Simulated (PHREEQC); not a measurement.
Consider water at 20 °C with 0.16 mol NaOH, 6.6e-05 mol K2SiO3 and 0.0014 mol K3PO4 per kg of water. It is in equilibrium with CO2 at log p = -3.4 (atm). Otherwise closed; pH follows from the charge balance.

Computed with PHREEQC (ion-association model, phreeqc.dat).

**Question.** Give the saturation index SI = log(IAP/K) of SiO2(a) (SiO2), Chalcedony (SiO2), Quartz (SiO2), before anything precipitates. Which could form?

**Answer.** SiO2(a) -1.73; Chalcedony -0.87; Quartz -0.43. All of them are undersaturated. (pH 9.79.)

A positive SI says that a solid can form, not how fast.
